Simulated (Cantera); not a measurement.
Feed: 1 mol Si, 1.8 mol HBr, 0.2 mol N2, at 30.0 Pa.

Equilibrium computed with Cantera from the NASA thermochemical tables; the gas is ideal and each condensed phase is pure. Candidate condensed phases: Br2, Si, Si3N4; 28 gas species. N2 is the only nitrogen source here; it is nearly inert below about 1500 K, so the nitride shown seldom forms there in practice. Mutual solubility and eutectic melting of coexisting phases are not modelled. Kinetics and transport are ignored.

### Question
Which condensed phases are stable at each of these points (T (K)): 700, 775, 850, 925, 1000, 1075, 1150, 1225, 1300, 1375, 1450, 1525, 1600?

### Answer
```tsv
T (K)	condensed phases	Si condensed (%)
700	Si(s) + Si3N4(s)	55.1
775	Si(s) + Si3N4(s)	55.5
850	Si(s) + Si3N4(s)	56.3
925	Si(s) + Si3N4(s)	57.1
1000	Si(s) + Si3N4(s)	56.7
1075	Si(s) + Si3N4(s)	52.3
1150	Si(s) + Si3N4(s)	43.6
1225	Si(s) + Si3N4(s)	37.4
1300	Si(s) + Si3N4(s)	35.0
1375	Si(s) + Si3N4(s)	34.3
1450	Si(s) + Si3N4(s)	34.5
1525	Si(s)	35.5
1600	Si(s)	37.5
```

From 700 K to 1450 K the condensed part is Si(s) + Si3N4(s). From 1525 K to 1600 K the condensed part is Si(s).
